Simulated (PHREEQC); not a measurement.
0.05 mol of Quartz (SiO2) is brought to equilibrium with 1 kg of water holding 1 mmol/kgw NaCl, at 25 °C, the pH being set by adding NaOH or HCl. Oxygen is held at 0.21 atm. No CO2 enters from the air. Only these solids could form: Quartz.

Base run: PHREEQC, ion-association model, phreeqc.dat. Each further column changes one thing. The table gives dissolved Si (mol/kgw).

| pH | base | temperature from 25 to 70 °C | temperature from 25 to 85 °C |
|---|---|---|---|
| 2 | 0.000104 | 0.000392 | 0.000567 |
| 2.8 | 0.000105 | 0.000394 | 0.000569 |
| 3.6 | 0.000105 | 0.000394 | 0.000569 |
| 4.4 | 0.000105 | 0.000394 | 0.000569 |
| 5.2 | 0.000105 | 0.000394 | 0.000569 |
| 6 | 0.000105 | 0.000394 | 0.000569 |
| 6.8 | 0.000105 | 0.000395 | 0.000571 |
| 7.6 | 0.000105 | 0.000402 | 0.000584 |
| 8.4 | 0.000109 | 0.000444 | 0.000664 |
| 9.2 | 0.000130 | 0.000712 | 0.00118 |
| 10 | 0.000265 | 0.00249 | 0.00467 |

 Away from 25 °C the constants follow the database's enthalpies or fits; those with neither stay at their 25 °C values.
